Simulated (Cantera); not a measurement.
A perfectly stirred reactor is fed with C2H4 : O2 : N2 = 0.0045 : 0.0055 : 1 (molar parts), equivalence ratio 2.5, at 2100 Torr; it is held at 1475 K, and followed from long to short residence time.

Detailed kinetics in Cantera: GRI-Mech 3.0 (53 species, 325 reactions). GRI-Mech 3.0 was tuned for natural gas; its chemistry of ethylene as a main component is partial and can be far from experiment.

**Question.** What does this change do: pressure from 2100 Torr to 3380 Torr?

**Answer.** 
| quantity | before | after |
|---|---|---|
| x(C2H4) at τ = 1.20 s | 4.26e-5 | 4.43e-5 |
| x(O2) at τ = 1.20 s | 0.000111 | 0.000106 |
| x(NO2) at τ = 1.20 s | 1.28e-11 | 1.32e-11 |
| x(CH2CO) at τ = 1.20 s | 4.84e-6 | 4.41e-6 |
| x(CH4) at τ = 1.20 s | 0.000325 | 0.000384 |
| x(C2H4) at τ = 11.0 ms | 0.000292 | 0.000308 |
| x(O2) at τ = 11.0 ms | 0.000684 | 0.000677 |
| x(NO2) at τ = 11.0 ms | 2.20e-10 | 2.60e-10 |
| x(CH2CO) at τ = 11.0 ms | 1.88e-5 | 2.33e-5 |
| x(CH4) at τ = 11.0 ms | 0.000195 | 0.000224 |

**Question.** What does this change do: temperature 1475 to 1525 K?

**Answer.** 
```csv
quantity,before,after
x(C2H4) at τ = 1.20 s,4.26e-5,2.81e-5
x(O2) at τ = 1.20 s,0.000111,8.61e-5
x(NO2) at τ = 1.20 s,1.28e-11,1.40e-11
x(CH2CO) at τ = 1.20 s,4.84e-6,3.28e-6
x(CH4) at τ = 1.20 s,0.000325,0.000337
x(C2H4) at τ = 11.0 ms,0.000292,0.000216
x(O2) at τ = 11.0 ms,0.000684,0.000569
x(NO2) at τ = 11.0 ms,2.20e-10,2.28e-10
x(CH2CO) at τ = 11.0 ms,1.88e-5,1.50e-5
x(CH4) at τ = 11.0 ms,0.000195,0.000176
```
